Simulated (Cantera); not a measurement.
**Dilute partial oxidation**

An isothermal, constant-pressure homogeneous reactor starts with 0.317 % C2H4, 0.742 % O2, 98.9 % N2, equivalence ratio 1.3, at 1000 K and 500000 Pa.

Model: GRI-Mech 3.0 (53 species, 325 reactions), integrated in Cantera. GRI-Mech 3.0 was tuned for natural gas; its chemistry of ethylene as a main component is partial and can be far from experiment.

```csv
t (s),x C2H4,x O2,x C2H2,x HCN,x O,x C2H6,x OH
0.000200,0.00317,0.00742,9.23e-12,<1e-12,<1e-12,<1e-12,<1e-12
0.000537,0.00317,0.00742,2.48e-11,<1e-12,<1e-12,<1e-12,<1e-12
0.00144,0.00317,0.00742,6.64e-11,<1e-12,<1e-12,<1e-12,<1e-12
0.00386,0.00317,0.00742,1.78e-10,<1e-12,<1e-12,<1e-12,<1e-12
0.0104,0.00317,0.00742,4.78e-10,<1e-12,<1e-12,<1e-12,<1e-12
0.0278,0.00317,0.00742,1.28e-9,<1e-12,<1e-12,<1e-12,<1e-12
0.0746,0.00317,0.00742,3.44e-9,<1e-12,<1e-12,<1e-12,<1e-12
0.200,0.00317,0.00742,9.23e-9,<1e-12,<1e-12,<1e-12,<1e-12
0.537,0.00317,0.00742,2.48e-8,<1e-12,<1e-12,<1e-12,<1e-12
1.44,3.26e-5,0.000564,1.87e-6,2.97e-11,5.21e-9,8.24e-7,9.52e-9
3.86,1.47e-6,8.91e-5,1.18e-7,2.87e-11,9.73e-10,6.44e-8,1.17e-9
10.4,5.62e-7,1.08e-5,1.39e-7,2.84e-11,3.73e-11,2.48e-8,1.43e-10
27.8,4.53e-7,2.12e-6,1.98e-7,2.84e-11,1.91e-12,9.42e-9,3.19e-11
74.6,4.14e-7,5.62e-7,2.30e-7,2.84e-11,<1e-12,4.85e-9,9.75e-12
200,3.98e-7,1.63e-7,2.44e-7,2.84e-11,<1e-12,3.47e-9,3.31e-12
```
x: mole fraction; the columns are a selection and need not sum to one.

Equilibrium at this temperature and pressure: C2H4 <1e-12, O2 <1e-12, C2H2 <1e-12, HCN 8.55e-10, O <1e-12, C2H6 <1e-12, OH <1e-12 (gas phase only).
